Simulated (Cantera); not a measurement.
Standard-state values (1 bar) from the NASA 1993 polynomials, evaluated with Cantera. Values are per mole of reaction as written; species without (g) are pure solids or liquids, kept so even where they would boil at 1 bar.

2 H₂O(g) + ZrO₂ → Zr + 2 H₂O₂(g)

```json
[
 {"T (K)": "300", "ΔH° (kJ)": "1308.5", "ΔS° (J/K)": "79.8", "ΔG° (kJ)": "1284.5", "log10 K": "-223.65"},
 {"T (K)": "398", "ΔH° (kJ)": "?", "ΔS° (J/K)": "?", "ΔG° (kJ)": "?", "log10 K": "?"},
 {"T (K)": "498", "ΔH° (kJ)": "1305.9", "ΔS° (J/K)": "73.1", "ΔG° (kJ)": "1269.5", "log10 K": "-133.15"},
 {"T (K)": "598", "ΔH° (kJ)": "1304.8", "ΔS° (J/K)": "71.2", "ΔG° (kJ)": "1262.3", "log10 K": "-110.25"},
 {"T (K)": "698", "ΔH° (kJ)": "1304.1", "ΔS° (J/K)": "70.0", "ΔG° (kJ)": "1255.2", "log10 K": "-93.93"},
 {"T (K)": "798", "ΔH° (kJ)": "?", "ΔS° (J/K)": "?", "ΔG° (kJ)": "?", "log10 K": "?"},
 {"T (K)": "898", "ΔH° (kJ)": "?", "ΔS° (J/K)": "?", "ΔG° (kJ)": "?", "log10 K": "?"},
 {"T (K)": "998", "ΔH° (kJ)": "?", "ΔS° (J/K)": "?", "ΔG° (kJ)": "?", "log10 K": "?"},
 {"T (K)": "1098", "ΔH° (kJ)": "1302.6", "ΔS° (J/K)": "68.2", "ΔG° (kJ)": "1227.7", "log10 K": "-58.40"}
]
```

Some entries are withheld; supply them.


- 398, ΔH° (kJ): 1307.1
- 398, ΔS° (J/K): 75.9
- 398, ΔG° (kJ): 1276.9
- 398, log10 K: -167.58
- 798, ΔH° (kJ): 1303.5
- 798, ΔS° (J/K): 69.3
- 798, ΔG° (kJ): 1248.2
- 798, log10 K: -81.70
- 898, ΔH° (kJ): 1303.1
- 898, ΔS° (J/K): 68.8
- 898, ΔG° (kJ): 1241.3
- 898, log10 K: -72.20
- 998, ΔH° (kJ): 1302.8
- 998, ΔS° (J/K): 68.4
- 998, ΔG° (kJ): 1234.5
- 998, log10 K: -64.61
